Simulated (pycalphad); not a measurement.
Cr-Mn solution, phase liquid, at 1950 K; mixing quantities and activities refer to the pure elements in the same phase at that temperature, stable or not. Over part of the range this solution is metastable.

All values are pycalphad results on the COST 507 light-alloy database (1999) (1 atm), not direct measurements. The data set is of 1999 and partly superseded.

```json
[
 {"x(Mn)": "0.02", "ΔH mix (kJ/mol)": "-0.28", "ΔG mix (kJ/mol)": "-1.32", "excess S (J/mol/K)": "-0.29", "a(Cr)": "0.980", "a(Mn)": "0.0453", "stable as one phase?": "no: bcc"},
 {"x(Mn)": "0.05", "ΔH mix (kJ/mol)": "-0.69", "ΔG mix (kJ/mol)": "-2.57", "excess S (J/mol/K)": "-0.69", "a(Cr)": "0.953", "a(Mn)": "0.106", "stable as one phase?": "no: bcc"},
 {"x(Mn)": "0.1", "ΔH mix (kJ/mol)": "-1.31", "ΔG mix (kJ/mol)": "-4.05", "excess S (J/mol/K)": "-1.30", "a(Cr)": "0.910", "a(Mn)": "0.192", "stable as one phase?": "no: bcc"},
 {"x(Mn)": "0.2", "ΔH mix (kJ/mol)": "-2.35", "ΔG mix (kJ/mol)": "-6.03", "excess S (J/mol/K)": "-2.28", "a(Cr)": "0.834", "a(Mn)": "0.322", "stable as one phase?": "no: bcc"},
 {"x(Mn)": "0.3", "ΔH mix (kJ/mol)": "-3.11", "ΔG mix (kJ/mol)": "-7.27", "excess S (J/mol/K)": "-2.95", "a(Cr)": "0.764", "a(Mn)": "0.420", "stable as one phase?": "no: bcc + liquid"},
 {"x(Mn)": "0.4", "ΔH mix (kJ/mol)": "-3.58", "ΔG mix (kJ/mol)": "-8.01", "excess S (J/mol/K)": "-3.32", "a(Cr)": "0.695", "a(Mn)": "0.502", "stable as one phase?": "yes"},
 {"x(Mn)": "0.5", "ΔH mix (kJ/mol)": "-3.75", "ΔG mix (kJ/mol)": "-8.33", "excess S (J/mol/K)": "-3.41", "a(Cr)": "0.620", "a(Mn)": "0.577", "stable as one phase?": "yes"},
 {"x(Mn)": "0.6", "ΔH mix (kJ/mol)": "-3.63", "ΔG mix (kJ/mol)": "-8.23", "excess S (J/mol/K)": "-3.23", "a(Cr)": "0.534", "a(Mn)": "0.651", "stable as one phase?": "yes"},
 {"x(Mn)": "0.7", "ΔH mix (kJ/mol)": "-3.19", "ΔG mix (kJ/mol)": "-7.66", "excess S (J/mol/K)": "-2.79", "a(Cr)": "0.432", "a(Mn)": "0.729", "stable as one phase?": "yes"},
 {"x(Mn)": "0.8", "ΔH mix (kJ/mol)": "-2.45", "ΔG mix (kJ/mol)": "-6.48", "excess S (J/mol/K)": "-2.09", "a(Cr)": "0.311", "a(Mn)": "0.813", "stable as one phase?": "yes"},
 {"x(Mn)": "0.9", "ΔH mix (kJ/mol)": "-1.39", "ΔG mix (kJ/mol)": "-4.39", "excess S (J/mol/K)": "-1.16", "a(Cr)": "0.167", "a(Mn)": "0.903", "stable as one phase?": "yes"},
 {"x(Mn)": "0.95", "ΔH mix (kJ/mol)": "-0.73", "ΔG mix (kJ/mol)": "-2.77", "excess S (J/mol/K)": "-0.61", "a(Cr)": "0.0860", "a(Mn)": "0.951", "stable as one phase?": "yes"},
 {"x(Mn)": "0.98", "ΔH mix (kJ/mol)": "-0.30", "ΔG mix (kJ/mol)": "-1.41", "excess S (J/mol/K)": "-0.25", "a(Cr)": "0.0350", "a(Mn)": "0.980", "stable as one phase?": "yes"}
]
```
